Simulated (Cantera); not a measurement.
**Adiabatic ignition**

An adiabatic, constant-pressure homogeneous reactor starts with C₂H₄ : O₂ : N₂ = 1 : 3.3 : 12.4 (molar parts), equivalence ratio 0.91, at 1300 K and 0.950 bar.

Computed with Cantera and GRI-Mech 3.0 (53 species, 325 reactions). GRI-Mech 3.0 was tuned for natural gas; its chemistry of ethylene as a main component is partial and can be far from experiment.

```
t (s)     T (K)  x C₂H₄    x O₂    x CH₂    x N₂O     x H₂      x NO     x H₂O
--------  -----  ------  ------  -------  -------  -------  --------  --------
2.00e-6    1300  0.0599   0.198   <1e-12   <1e-12  2.09e-8    <1e-12  2.74e-12
7.52e-6    1300  0.0599   0.198   <1e-12   <1e-12  7.86e-8    <1e-12  8.21e-11
2.83e-5    1300  0.0599   0.198   <1e-12   <1e-12  3.01e-7    <1e-12   6.51e-9
0.000106   1537  0.0354   0.164  1.89e-5  4.58e-9  0.00954   8.45e-9    0.0205
0.000399   2628  <1e-12  0.0381   <1e-12  3.45e-7  0.00995  0.000845    0.0909
0.00150    2716  <1e-12  0.0339   <1e-12  5.39e-7  0.00839   0.00515    0.0955
0.00565    2709  <1e-12  0.0314   <1e-12  5.98e-7  0.00846    0.0110    0.0959
0.0212     2708  <1e-12  0.0311   <1e-12  6.08e-7  0.00847    0.0118    0.0959
0.0798     2708  <1e-12  0.0311   <1e-12  6.08e-7  0.00847    0.0118    0.0959
0.300      2708  <1e-12  0.0311   <1e-12  6.08e-7  0.00847    0.0118    0.0959
```
x: mole fraction; the columns are a selection and need not sum to one.

| Item | Result |
|---|---|
| time of steepest temperature rise | 0.116 ms |
| temperature at 0.300 s | 2708 K |
| equilibrium temperature | 2708 K |
| x(C₂H₄) at 0.300 s | <1e-12 (gas-phase equilibrium <1e-12) |
| x(O₂) at 0.300 s | 0.0311 (gas-phase equilibrium 0.0311) |
| x(CH₂) at 0.300 s | <1e-12 (gas-phase equilibrium <1e-12) |
